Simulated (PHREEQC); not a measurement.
PHREEQC input (Pitzer model, pitzer.dat):

```
SOLUTION 1
  temp 25
  pressure 100
  units mol/kgw
  pH 7 charge
  Cl 0.26
  Mg 0.13
  S(6) 0.46
  Na 0.92
END
```

Output (species under 1e-10 mol/kgw left out):

```
Initial solution 1.

-----------------------------Solution composition------------------------------

	Elements           Molality       Moles

	Cl                2.600e-01   2.600e-01
	Mg                1.300e-01   1.300e-01
	Na                9.200e-01   9.200e-01
	S(6)              4.600e-01   4.600e-01

----------------------------Description of solution----------------------------

                                       pH  =   6.955      Charge balance
                                       pe  =   4.000
    Specific Conductance (µS/cm,  25°C)  = 63042
                        Density (g/cm³)  =   1.06545
                               Volume (L)  =   1.01151
                        Activity of water  =   0.977
                 Ionic strength (mol/kgw)  =   1.770e+00
                       Mass of water (kg)  =   1.000e+00
                 Total alkalinity (eq/kg)  =   1.734e-15
                       Temperature (°C)  =  25.00
                           Pressure (atm)  = 100.00
                  Electrical balance (eq)  =  -1.278e-10
 Percent error, 100*(Cat-|An|)/(Cat+|An|)  =  -0.00
                               Iterations  =   9
                         Gamma iterations  =   4
                      Osmotic coefficient  =   0.73906
                         Density of water  =   1.00148
                                  Total H  = 1.110124e+02
                                  Total O  = 5.734622e+01

----------------------------Distribution of species----------------------------

                                                    MacInnes  MacInnes
                                MacInnes       Log       Log       Log    mole V
   Species          Molality    Activity  Molality  Activity     Gamma  cm³/mol

   OH-             2.105e-07   9.612e-08    -6.677    -7.017    -0.341     -0.63
   H+              2.012e-07   1.109e-07    -6.696    -6.955    -0.259      0.00
   H2O             5.551e+01   9.767e-01     1.744    -0.010     0.000     17.99
Cl            2.600e-01
   Cl-             2.600e-01   1.504e-01    -0.585    -0.823    -0.238     19.25
Mg            1.300e-01
   Mg+2            1.300e-01   1.540e-02    -0.886    -1.813    -0.927    -18.98
   MgOH+           4.330e-07   2.097e-07    -6.363    -6.678    -0.315     (0)
Na            9.200e-01
   Na+             9.200e-01   5.269e-01    -0.036    -0.278    -0.242      0.36
S(6)          4.600e-01
   SO4-2           4.600e-01   2.589e-02    -0.337    -1.587    -1.250     22.01
   HSO4-           4.424e-07   2.532e-07    -6.354    -6.597    -0.242     41.10

------------------------------Saturation indices-------------------------------

  Phase               SI** log IAP   log K(298 K, 100 atm)

  Bischofite       -8.11     -3.52    4.59  MgCl2:6H2O
  Brucite          -5.05    -15.85  -10.80  Mg(OH)2
  Epsomite         -1.65     -3.47   -1.82  MgSO4:7H2O
  H2O(g)           -1.48     -0.01    1.47  H2O
  Halite           -2.70     -1.10    1.59  NaCl
  Hexahydrite      -1.93     -3.46   -1.53  MgSO4:6H2O
  Kieserite        -3.20     -3.41   -0.21  MgSO4:H2O
  Leonhardite      -2.42     -3.44   -1.02  MgSO4:4H2O
  MgCl2_2H2O      -17.94     -3.48   14.46  MgCl2:2H2O
  MgCl2_4H2O      -10.32     -3.50    6.82  MgCl2:4H2O
  Mirabilite       -1.03     -2.25   -1.22  Na2SO4:10H2O
  Pentahydrite     -2.00     -3.45   -1.45  MgSO4:5H2O
  Thenardite       -1.90     -2.14   -0.25  Na2SO4

**For a gas, SI = log10(fugacity). Fugacity = pressure * phi / 1 atm.
  For ideal gases, phi = 1.
```

Precipitation was switched off in this run. Under pressure, the constants of complexes without a molar volume in the database are unreliable. Rows of some solids may be left out of the saturation table. The pe isn't typed and stays at its default of 4, so the indices of metals, sulfur and redox gases mean little. Solids without a molar volume get a wrong pressure term in the table.
